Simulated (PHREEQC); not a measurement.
Part of a PHREEQC output (ion-association model, phreeqc.dat) (species under 1e-09 mol/kgw left out):

```
Initial solution 1.

-----------------------------Solution composition------------------------------

	Elements           Molality       Moles

	Cl                8.600e-03   8.600e-03
	Cu(2)             4.300e-03   4.300e-03
	N(5)              2.000e-03   2.000e-03

----------------------------Description of solution----------------------------

                                       pH  =   2.749      Charge balance
                                       pe  =   4.000
    Specific Conductance (µS/cm,  85°C)  = 4459
                        Density (g/cm³)  =   0.96920
                               Volume (L)  =   1.03250
                        Activity of water  =   1.000
                 Ionic strength (mol/kgw)  =   1.377e-02
                       Mass of water (kg)  =   1.000e+00
                 Total alkalinity (eq/kg)  =  -2.000e-03
                       Temperature (°C)  =  85.00
                  Electrical balance (eq)  =   7.726e-12
 Percent error, 100*(Cat-|An|)/(Cat+|An|)  =   0.00
                               Iterations  =   8
                                  Total H  = 1.110144e+02
                                  Total O  = 5.551222e+01

----------------------------Distribution of species----------------------------

                                               Log       Log       Log    mole V
   Species          Molality    Activity  Molality  Activity     Gamma  cm³/mol

   H+              2.000e-03   1.783e-03    -2.699    -2.749    -0.050      0.00
   H2O             5.551e+01   9.997e-01     1.744    -0.000     0.000     18.60
Cl            8.600e-03
   Cl-             8.032e-03   7.011e-03    -2.095    -2.154    -0.059     17.25
   CuCl+           5.620e-04   4.912e-04    -3.250    -3.309    -0.059     -7.55
   CuCl2           3.163e-06   3.174e-06    -5.500    -5.498     0.001     68.41
Cu(2)         4.300e-03
   Cu+2            3.735e-03   2.256e-03    -2.428    -2.647    -0.219    -28.18
   CuCl+           5.620e-04   4.912e-04    -3.250    -3.309    -0.059     -7.55
   CuCl2           3.163e-06   3.174e-06    -5.500    -5.498     0.001     68.41
   Cu2(OH)2+2      1.707e-08   9.974e-09    -7.768    -8.001    -0.233     (0)
   CuOH+           1.447e-08   1.265e-08    -7.839    -7.898    -0.059     (0)
N(5)          2.000e-03
   NO3-            2.000e-03   1.740e-03    -2.699    -2.760    -0.061     32.33

------------------------------Saturation indices-------------------------------

  Phase               SI** log IAP   log K(358 K,   1 atm)

  H2(g)           -13.74    -16.86   -3.12  H2
  H2O(g)           -0.25     -0.00    0.25  H2O
  O2(g)           -39.42    -42.53   -3.11  O2

**For a gas, SI = log10(fugacity). Fugacity = pressure * phi / 1 atm.
  For ideal gases, phi = 1.
```

Task: What share of the Cu does its main species hold, and what mean charge does dissolved Cu carry?

Result: Cu+2 holds 87 % of the Cu; over all its species the charge per Cu is 1.87.

This is a speciation only: nothing precipitates in the calculation. Complexes and solids missing from the database can't appear. Away from 25 °C the constants follow the database's enthalpies or fits; those with neither stay at their 25 °C values. Rows of some solids may be left out of the saturation table. The pe isn't typed and stays at its default of 4, so the indices of metals, sulfur and redox gases mean little. The printed conductance leaves out ions that have no diffusion coefficient in the database. Solids whose constants lack an enthalpy keep their 25 °C log K in the table.
